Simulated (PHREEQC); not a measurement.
PHREEQC input (ion-association model, phreeqc.dat):

```
SOLUTION 1
  temp 25
  units mmol/kgw
  pH 7 charge
  P 7.6
  S(6) 0.112
END
```

Output (species under 1e-10 mol/kgw left out):

```
Initial solution 1.

-----------------------------Solution composition------------------------------

	Elements           Molality       Moles

	P                 7.600e-03   7.600e-03
	S(6)              1.120e-04   1.120e-04

----------------------------Description of solution----------------------------

                                       pH  =   2.341      Charge balance
                                       pe  =   4.000
    Specific Conductance (µS/cm,  25°C)  = 1774
                        Density (g/cm³)  =   0.99750
                               Volume (L)  =   1.00326
                        Activity of water  =   1.000
                 Ionic strength (mol/kgw)  =   4.962e-03
                       Mass of water (kg)  =   1.000e+00
                 Total alkalinity (eq/kg)  =  -7.824e-03
                       Temperature (°C)  =  25.00
                  Electrical balance (eq)  =  -9.799e-12
 Percent error, 100*(Cat-|An|)/(Cat+|An|)  =  -0.00
                               Iterations  =   8
                                  Total H  = 1.110355e+02
                                  Total O  = 5.553706e+01

----------------------------Distribution of species----------------------------

                                               Log       Log       Log    mole V
   Species          Molality    Activity  Molality  Activity     Gamma  cm³/mol

   H+              4.879e-03   4.556e-03    -2.312    -2.341    -0.030      0.00
   H2O             5.551e+01   9.998e-01     1.744    -0.000     0.000     18.07
P             7.600e-03
   H2PO4-          4.684e-03   4.352e-03    -2.329    -2.361    -0.032     33.25
   H3PO4           2.916e-03   2.919e-03    -2.535    -2.535     0.000     47.41
   HPO4-2          7.978e-08   5.931e-08    -7.098    -7.227    -0.129      6.86
S(6)          1.120e-04
   SO4-2           8.266e-05   6.142e-05    -4.083    -4.212    -0.129     14.66
   HSO4-           2.934e-05   2.721e-05    -4.533    -4.565    -0.033     40.31

------------------------------Saturation indices-------------------------------

  Phase               SI** log IAP   log K(298 K,   1 atm)

  H2(g)           -12.73    -15.83   -3.10  H2
  H2O(g)           -1.50     -0.00    1.50  H2O
  O2(g)           -57.82    -60.71   -2.89  O2

**For a gas, SI = log10(fugacity). Fugacity = pressure * phi / 1 atm.
  For ideal gases, phi = 1.
```

This is a speciation only: nothing precipitates in the calculation. Rows of some solids may be left out of the saturation table. The pe isn't typed and stays at its default of 4, so the indices of metals, sulfur and redox gases mean little.
